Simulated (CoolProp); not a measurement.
CF3OCH3 (HFE-143m) along the isotherm 420 K: fugacity coefficient from the reference equation and from simpler models built on Tc = 377.9 K, pc = 36.45 bar, ω = 0.289; each cubic takes its own stable root.

Model: reference Helmholtz-energy equation of state, Akasaka 2012, in CoolProp.

```json
[
 {"p (bar)": "0.228", "phase": "gas", "reference": "0.9984", "van der Waals": "0.9986", "Soave-Redlich-Kwong": "0.9985"},
 {"p (bar)": "0.405", "phase": "gas", "reference": "0.9972", "van der Waals": "0.9975", "Soave-Redlich-Kwong": "0.9974"},
 {"p (bar)": "0.72", "phase": "gas", "reference": "0.9950", "van der Waals": "0.9955", "Soave-Redlich-Kwong": "0.9954"},
 {"p (bar)": "1.28", "phase": "gas", "reference": "0.9911", "van der Waals": "0.9920", "Soave-Redlich-Kwong": "0.9918"},
 {"p (bar)": "2.28", "phase": "gas", "reference": "0.9842", "van der Waals": "0.9857", "Soave-Redlich-Kwong": "0.9854"},
 {"p (bar)": "4.05", "phase": "gas", "reference": "0.9721", "van der Waals": "0.9746", "Soave-Redlich-Kwong": "0.9741"},
 {"p (bar)": "7.2", "phase": "gas", "reference": "0.9507", "van der Waals": "0.9550", "Soave-Redlich-Kwong": "0.9543"},
 {"p (bar)": "12.8", "phase": "gas", "reference": "0.9132", "van der Waals": "0.9202", "Soave-Redlich-Kwong": "0.9195"},
 {"p (bar)": "22.8", "phase": "gas", "reference": "0.8481", "van der Waals": "0.8585", "Soave-Redlich-Kwong": "0.8590"},
 {"p (bar)": "40.5", "phase": "supercritical", "reference": "0.7380", "van der Waals": "0.7486", "Soave-Redlich-Kwong": "0.7567"},
 {"p (bar)": "72", "phase": "supercritical", "reference": "0.5642", "van der Waals": "0.5652", "Soave-Redlich-Kwong": "0.5976"}
]
```
